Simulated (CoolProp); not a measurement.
A single-stage vapour-compression cycle with the fluid: evaporating at 305.15 K (dew point), condensing at 353.15 K (bubble point), superheat 2 K, subcooling 0 K, compressor efficiency 0.7, no pressure losses. The same conditions are run with several fluids, on thermodynamics alone (safety and materials aside).

Values from CoolProp's reference Helmholtz-energy equation of state of each fluid (R124: de Vries 1995; n-perfluorohexane: Gao 2022; R1336mzz(E): Akasaka 2023; isohexane: Lemmon 2006; n-pentane: Thol 2019; R1234yf: Lemmon 2022).

```
fluid              cooling COP  pressure ratio  discharge temperature (K)  refrigerating effect (kJ/kg)  volumetric capacity (kJ/m³)
-----------------  -----------  --------------  -------------------------  ----------------------------  ---------------------------
R124                      3.08            3.34                      359.3                          84.9                         2440
n-perfluorohexane         2.60      (withheld)                      353.1                          40.3                          218
R1336mzz(E)               3.03            3.87                      353.1                          79.6                   (withheld)
isohexane                 3.50            4.88                      353.2                           231                          299
n-pentane                 3.50      (withheld)                      353.1                           246                   (withheld)
R1234yf                   2.41            3.05                 (withheld)                          64.5                         2940
```

Problem. Complete the blanks.

Solution. 
- n-perfluorohexane, pressure ratio: 5.23
- R1336mzz(E), volumetric capacity (kJ/m³): 1380
- n-pentane, pressure ratio: 4.18
- n-pentane, volumetric capacity (kJ/m³): 636
- R1234yf, discharge temperature (K): 359.8

The compression ends wet for: n-perfluorohexane; R1336mzz(E); isohexane; n-pentane.
